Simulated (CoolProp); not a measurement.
2000 sccm (0 °C, 1 atm) of nitrogen bubbles through liquid n-dodecane at 362.1 K and leaves saturated at a total pressure of 0.0257 MPa (ideal gas phase). Each further row changes one setting.

Values from CoolProp's reference Helmholtz-energy equation of state, Lemmon 2004. It is a short technical equation, of lower accuracy than the large ones.

```json
[
 {"case": "as stated", "vapour pressure (kPa)": "1.18", "mole fraction of vapour": "0.0458", "delivery (mg/min)": "729", "delivery (sccm)": "96.0", "change of delivery for a bath 1 K warmer (%)": "5.5"},
 {"case": "bath temperature 367.1 K", "vapour pressure (kPa)": "1.51", "mole fraction of vapour": "0.0589", "delivery (mg/min)": "951", "delivery (sccm)": "125", "change of delivery for a bath 1 K warmer (%)": "5.4"},
 {"case": "total pressure 0.0514 MPa", "vapour pressure (kPa)": "1.18", "mole fraction of vapour": "0.0229", "delivery (mg/min)": "356", "delivery (sccm)": "46.9", "change of delivery for a bath 1 K warmer (%)": "5.4"}
]
```
